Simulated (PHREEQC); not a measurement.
Part of a PHREEQC output (ion-association model, wateq4f.dat) (species under 1e-09 mol/kgw left out):

```
Initial solution 1.

-----------------------------Solution composition------------------------------

	Elements           Molality       Moles

	C(4)              4.100e-02   4.100e-02
	Na                4.148e-02   4.148e-02
	S(6)              2.400e-04   2.400e-04

----------------------------Description of solution----------------------------

                                       pH  =   7.979      Charge balance
                                       pe  =   4.000
                        Activity of water  =   0.999
                 Ionic strength (mol/kgw)  =   4.116e-02
                       Mass of water (kg)  =   1.000e+00
                 Total alkalinity (eq/kg)  =   4.100e-02
                       Total CO2 (mol/kg)  =   4.100e-02
                       Temperature (°C)  =  40.00
                  Electrical balance (eq)  =  -3.665e-12
 Percent error, 100*(Cat-|An|)/(Cat+|An|)  =  -0.00
                               Iterations  =   6
                                  Total H  = 1.110521e+02
                                  Total O  = 5.562951e+01

----------------------------Distribution of species----------------------------

                                               Log       Log       Log    mole V
   Species          Molality    Activity  Molality  Activity     Gamma  cm³/mol

   OH-             3.321e-06   2.724e-06    -5.479    -5.565    -0.086     (0)
   H+              1.223e-08   1.050e-08    -7.913    -7.979    -0.066      0.00
   H2O             5.551e+01   9.986e-01     1.744    -0.001     0.000     18.16
C(4)          4.100e-02
   HCO3-           3.904e-02   3.262e-02    -1.408    -1.486    -0.078     (0)
   CO2             6.737e-04   6.801e-04    -3.172    -3.167     0.004     (0)
   NaHCO3          6.120e-04   6.178e-04    -3.213    -3.209     0.004     (0)
   CO3-2           3.827e-04   1.865e-04    -3.417    -3.729    -0.312     (0)
   NaCO3-          2.877e-04   2.404e-04    -3.541    -3.619    -0.078     (0)
Na            4.148e-02
   Na+             4.056e-02   3.368e-02    -1.392    -1.473    -0.081     (0)
   NaHCO3          6.120e-04   6.178e-04    -3.213    -3.209     0.004     (0)
   NaCO3-          2.877e-04   2.404e-04    -3.541    -3.619    -0.078     (0)
   NaSO4-          2.297e-05   1.919e-05    -4.639    -4.717    -0.078     (0)
S(6)          2.400e-04
   SO4-2           2.170e-04   1.039e-04    -3.663    -3.984    -0.320     (0)
   NaSO4-          2.297e-05   1.919e-05    -4.639    -4.717    -0.078     (0)

------------------------------Saturation indices-------------------------------

  Phase               SI** log IAP   log K(313 K,   1 atm)

  CO2(g)           -1.54     -3.17   -1.62  CO2
  H2(g)           -23.96    -27.17   -3.21  H2
  H2O(g)           -1.14     -0.00    1.14  H2O
  Mirabilite       -6.49     -6.93   -0.45  Na2SO4:10H2O
  Nahcolite        -2.54     -2.96   -0.42  NaHCO3
  Natron           -5.92     -6.68   -0.76  Na2CO3:10H2O
  O2(g)           -30.45    -33.43   -2.98  O2
  Thenardite       -6.73     -6.93   -0.20  Na2SO4
  Thermonatrite    -6.70     -6.68    0.03  Na2CO3:H2O
  Trona            -8.21     -9.63   -1.43  NaHCO3:Na2CO3:2H2O

**For a gas, SI = log10(fugacity). Fugacity = pressure * phi / 1 atm.
  For ideal gases, phi = 1.
```

What share of the C does its main species hold, and what mean charge does dissolved C carry?

HCO3- holds 95 % of the C; over all its species the charge per C is -0.98.

Precipitation was switched off in this run. At this temperature some constants are extrapolated from 25 °C, and those without enthalpy data are left unchanged. Rows of some solids may be left out of the saturation table. The pe isn't typed and stays at its default of 4, so the indices of metals, sulfur and redox gases mean little. Solids whose constants lack an enthalpy keep their 25 °C log K in the table.
